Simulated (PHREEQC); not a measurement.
Part of a PHREEQC output (ion-association model, wateq4f.dat) (species under 1e-09 mol/kgw left out):

```
Initial solution 1.

-----------------------------Solution composition------------------------------

	Elements           Molality       Moles

	Cs                4.750e-03   4.750e-03
	Si                7.500e-05   7.500e-05

----------------------------Description of solution----------------------------

                                       pH  =  12.370      Charge balance
                                       pe  =   4.000
                        Activity of water  =   1.000
                 Ionic strength (mol/kgw)  =   4.753e-03
                       Mass of water (kg)  =   1.000e+00
                 Total alkalinity (eq/kg)  =   4.750e-03
                       Temperature (°C)  =   5.00
                  Electrical balance (eq)  =   2.602e-18
 Percent error, 100*(Cat-|An|)/(Cat+|An|)  =   0.00
                               Iterations  =  10
                                  Total H  = 1.110173e+02
                                  Total O  = 5.551119e+01

----------------------------Distribution of species----------------------------

                                               Log       Log       Log    mole V
   Species          Molality    Activity  Molality  Activity     Gamma  cm³/mol

   OH-             4.672e-03   4.344e-03    -2.330    -2.362    -0.032     (0)
   H2O             5.551e+01   9.998e-01     1.744    -0.000     0.000     18.02
Cs            4.750e-03
   Cs+             4.750e-03   4.421e-03    -2.323    -2.354    -0.031     (0)
Si            7.500e-05
   H3SiO4-         7.135e-05   6.639e-05    -4.147    -4.178    -0.031     (0)
   H2SiO4-2        3.227e-06   2.439e-06    -5.491    -5.613    -0.122     (0)
   H4SiO4          4.253e-07   4.257e-07    -6.371    -6.371     0.000     (0)

------------------------------Saturation indices-------------------------------

  Phase               SI** log IAP   log K(278 K,   1 atm)

  Chalcedony       -2.57     -6.37   -3.80  SiO2
  Cristobalite     -2.49     -6.37   -3.88  SiO2
  H2(g)           -32.74    -35.80   -3.06  H2
  H2O(g)           -2.06     -0.00    2.06  H2O
  O2(g)           -24.99    -27.70   -2.71  O2
  Quartz           -2.07     -6.37   -4.30  SiO2
  Silicagel        -3.12     -6.37   -3.25  SiO2
  SiO2(a)          -3.48     -6.37   -2.89  SiO2

**For a gas, SI = log10(fugacity). Fugacity = pressure * phi / 1 atm.
  For ideal gases, phi = 1.
```

Q: What share of the Si does its main species hold, and what mean charge does dissolved Si carry?

A: H3SiO4- holds 95 % of the Si; over all its species the charge per Si is -1.04.

This is a speciation only: nothing precipitates in the calculation. At this temperature some constants are extrapolated from 25 °C, and those without enthalpy data are left unchanged. Rows of some solids may be left out of the saturation table. The pe isn't typed and stays at its default of 4, so the indices of metals, sulfur and redox gases mean little. Solids whose constants lack an enthalpy keep their 25 °C log K in the table.
